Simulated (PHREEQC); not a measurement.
**Arsenic or selenium liquor (model solution)**

Solution (25 °C): 0.0054 mol/kgw H3AsO4, 0.00038 mol/kgw H3PO4 and 0.0017 mol/kgw FeCl3. Closed to the air; pH follows from the charge balance.

Equilibrium calculation in PHREEQC: ion-association model, wateq4f.dat.

Give the saturation index SI = log(IAP/K) of Hematite (Fe2O3), Fe(OH)3(a) (Fe(OH)3), Scorodite (FeAsO4:2H2O), Strengite (FePO4:2H2O), Goethite (FeOOH), before anything precipitates. Which could form?

Hematite +11.23; Fe(OH)3(a) -1.28; Scorodite +0.10; Strengite +2.62; Goethite +4.61. Supersaturated: Hematite, Scorodite, Strengite, Goethite. (pH 2.41.)

The database's scorodite may be far more soluble than the real mineral, and it has no iron arsenate complexes; the constant wasn't checked at its source. H3PO4, which wateq4f.dat lacks, is added to it with the constant of phreeqc.dat.

A positive SI says that a solid can form, not how fast.
